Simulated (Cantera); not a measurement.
A perfectly stirred reactor is fed with 2.55 % C₂H₆, 18.6 % O₂, 69.9 % N₂, 8.93 % H₂, at 0.227 atm; it is adiabatic with a 375 K inlet, and is followed from long to short residence time, starting on the burning branch (τ in s: 0.039, 0.021, 0.012, 0.0066, 0.0037, 0.002, 0.0011, 0.00062, 0.00034, 0.00019, 0.00011, 5.9e-05, 3.3e-05).

Computed with Cantera and GRI-Mech 3.0 (53 species, 325 reactions).

x: mole fraction; the columns are a selection and need not sum to one.

```
τ (s)    T (K)    x C₂H₆    x O₂    x N₂O     x CH₄       x HO₂   x C₂H₄
-------  -----  --------  ------  -------  --------  ----------  -------
0.039     1919   1.27e-6  0.0547  8.11e-8   1.58e-7  (withheld)  1.77e-6
0.021     1884   2.03e-6  0.0553  7.07e-8   2.24e-7  (withheld)  2.10e-6
0.012     1847   3.11e-6  0.0561  6.24e-8   3.27e-7  (withheld)  2.36e-6
0.0066    1800   4.98e-6  0.0571  5.47e-8   5.29e-7  (withheld)  2.62e-6
0.0037    1748   8.04e-6  0.0583  4.85e-8   9.32e-7  (withheld)  2.88e-6
0.0020    1687   1.38e-5  0.0599  4.30e-8   1.92e-6  (withheld)  3.27e-6
0.0011    1623   2.46e-5  0.0620  3.83e-8   4.40e-6  (withheld)  3.91e-6
0.00062   1559   4.52e-5  0.0648  3.41e-8   1.09e-5  (withheld)  5.07e-6
0.00034   1490   9.41e-5  0.0696  2.90e-8   3.23e-5  (withheld)  7.81e-6
0.00019   1417  0.000234  0.0783  2.11e-8  0.000122  (withheld)  1.67e-5
0.00011    375    0.0255   0.186   <1e-12    <1e-12      <1e-12   <1e-12
5.9e-5     375    0.0255   0.186   <1e-12    <1e-12      <1e-12   <1e-12
3.3e-5     375    0.0255   0.186   <1e-12    <1e-12      <1e-12   <1e-12
```

### Question
Fill in the missing entries.

### Answer

- 0.039, x HO₂: 2.08e-6
- 0.021, x HO₂: 2.70e-6
- 0.012, x HO₂: 3.40e-6
- 0.0066, x HO₂: 4.29e-6
- 0.0037, x HO₂: 5.31e-6
- 0.0020, x HO₂: 6.58e-6
- 0.0011, x HO₂: 8.09e-6
- 0.00062, x HO₂: 1.01e-5
- 0.00034, x HO₂: 1.36e-5
- 0.00019, x HO₂: 2.19e-5
